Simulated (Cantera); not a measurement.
Ignition delay

Mixture: 5.56 % C₂H₄, 19.9 % O₂, 74.6 % N₂, equivalence ratio 0.84, at 2700000 Pa, adiabatic and at constant pressure. Ignition delay is the time to a rise of 400 K.

Model: GRI-Mech 3.0 (53 species, 325 reactions), integrated in Cantera. GRI-Mech 3.0 was tuned for natural gas; its chemistry of ethylene as a main component is partial and can be far from experiment. The pressure lies above the range GRI-Mech 3.0 was tuned for (to about 10 atm).

```json
[
 {"T0 (K)": "1323", "delay (ms)": "0.0886"},
 {"T0 (K)": "1398", "delay (ms)": "0.0230"},
 {"T0 (K)": "1473", "delay (ms)": "0.00705"},
 {"T0 (K)": "1548", "delay (ms)": "0.00291"},
 {"T0 (K)": "1623", "delay (ms)": "0.00162"}
]
```

apparent activation energy between 1473 and 1623 K: 200 kJ/mol
